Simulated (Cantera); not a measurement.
Cantera run, input and output.

```python
import numpy as np
import cantera as ct

gas = ct.Solution("gri30.yaml")
gas.TPX = 700, 1000000, {'C2H6': 1, 'O2': 2.33, 'N2': 8.77}
inlet = ct.Reservoir(gas, clone=True)
gas.equilibrate("HP")  # start burning
reactor = ct.IdealGasConstPressureReactor(gas, energy="on", clone=False)
exhaust = ct.Reservoir(gas, clone=True)
tau = [0.19, 0.089, 0.042, 0.02, 0.0093, 0.0044, 0.0021, 0.00098, 0.00046, 0.00022, 0.0001, 4.9e-05][0]
for a, b in ((inlet, reactor), (reactor, exhaust)):
    ct.MassFlowController(a, b, mdot=lambda t: reactor.mass / tau)
net = ct.ReactorNet([reactor])
show = ['C2H6', 'O2', 'C2H2', 'H2O', 'C2H', 'O', 'CH2O']

rows = []
print(f"{'tau/s':>10s}{'T/K':>9s}" + "".join(f"{s:>11s}" for s in show))
for tau in [0.19, 0.089, 0.042, 0.02, 0.0093, 0.0044, 0.0021, 0.00098, 0.00046, 0.00022, 0.0001, 4.9e-05]:
    net.initial_time = 0.0
    net.advance(30 * tau)
    before = gas.X
    net.advance(40 * tau)
    drift = np.max(np.abs(gas.X - before) / (gas.X + 1e-9))
    rows.append([gas.T, *gas[show].X, drift])
    print(f"{tau:10.3e}{gas.T:9.1f}" + "".join(f"{x:11.3e}" for x in gas[show].X))
```

It prints:

```
     tau/s      T/K       C2H6         O2       C2H2        H2O        C2H          O       CH2O
 1.900e-01   2255.6  4.980e-08  8.219e-06  8.806e-06  1.504e-01  3.567e-09  1.609e-06  2.243e-07
 8.900e-02   2255.3  1.056e-07  1.541e-05  1.835e-05  1.504e-01  7.745e-09  1.764e-06  4.265e-07
 4.200e-02   2254.9  2.222e-07  2.961e-05  3.789e-05  1.505e-01  1.683e-08  1.987e-06  8.190e-07
 2.000e-02   2254.4  4.641e-07  5.736e-05  7.784e-05  1.505e-01  3.660e-08  2.293e-06  1.565e-06
 9.300e-03   2254.0  9.964e-07  1.144e-04  1.639e-04  1.507e-01  8.228e-08  2.750e-06  3.034e-06
 4.400e-03   2253.4  2.108e-06  2.245e-04  3.330e-04  1.511e-01  1.802e-07  3.463e-06  5.687e-06
 2.100e-03   2252.2  4.413e-06  4.312e-04  6.327e-04  1.516e-01  3.766e-07  4.688e-06  1.026e-05
 9.800e-04   2249.0  9.368e-06  8.240e-04  1.108e-03  1.524e-01  7.480e-07  6.994e-06  1.810e-05
 4.600e-04   2242.1  1.960e-05  1.521e-03  1.725e-03  1.532e-01  1.351e-06  1.123e-05  3.058e-05
 2.200e-04   2228.7  4.034e-05  2.706e-03  2.426e-03  1.537e-01  2.208e-06  1.869e-05  4.965e-05
 1.000e-04   2201.8  9.042e-05  5.036e-03  3.293e-03  1.537e-01  3.389e-06  3.270e-05  8.311e-05
 4.900e-05   2152.7  2.108e-04  9.414e-03  4.310e-03  1.524e-01  4.379e-06  5.251e-05  1.389e-04
```

Cantera simulation using GRI-Mech 3.0 (53 species, 325 reactions); the numbers are that mechanism's predictions, not measurements.
